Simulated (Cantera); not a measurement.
**Reactions in the system H-Hg-N-O**

Source: NASA polynomial tables (part measured, part estimated), evaluated in Cantera. Values are per mole of reaction as written; species without (g) are pure solids or liquids, kept so even where they would boil at 1 bar.

6 OH(g) + N2O(g) + 7 Hg(g) ⇌ 7 HgO + 2 NH3(g)

| T (K) | ΔH° (kJ) | ΔS° (J/K) | ΔG° (kJ) | log10 K |
|---|---|---|---|---|
| 523 | -1463.1 | -1642.5 | -604.1 | 60.33 |
| 573 | -1458.8 | -1634.5 | -522.2 | 47.60 |
| 623 | -1453.8 | -1626.3 | -440.6 | 36.95 |
| 673 | -1448.5 | -1618.0 | -359.5 | 27.91 |
| 723 | -1442.7 | -1609.8 | -278.8 | 20.15 |
| 773 | -1436.6 | -1601.7 | -198.6 | 13.42 |
| 823 | -1430.3 | -1593.7 | -118.7 | 7.53 |
